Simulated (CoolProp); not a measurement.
The fluid at 293.15 K and 0.173 MPa expands adiabatically to 0.0145 MPa with isentropic efficiency 1. The same conditions are run with several fluids, on thermodynamics alone (safety and materials aside).

Model: reference Helmholtz-energy equation of state of each fluid (CF4 (R14): Platzer 1990; CHF3 (R23): Penoncello 2003; R125: Lemmon 2005; dimethyl ether: Wu 2011), in CoolProp. The equations of Platzer and Polt are older, rougher fits.

| fluid | work (kJ/kg) | final temperature (K) | final phase | final density (kg/m³) |
|---|---|---|---|---|
| CF4 (R14) | 57.1 | 198.8 | gas | 0.773 |
| CHF3 (R23) | 69.0 | [?] | gas | 0.667 |
| R125 | 44.2 | [?] | gas | [?] |
| dimethyl ether | [?] | [?] | [?] | [?] |

**Question.** Fill in the missing entries.

**Answer.** 
- CHF3 (R23), final temperature (K): 184.4
- R125, final temperature (K): 230.0
- R125, final density (kg/m³): 0.915
- dimethyl ether, work (kJ/kg): 109
- dimethyl ether, final temperature (K): 211.4
- dimethyl ether, final phase: two-phase, vapour fraction 0.986
- dimethyl ether, final density (kg/m³): 0.389
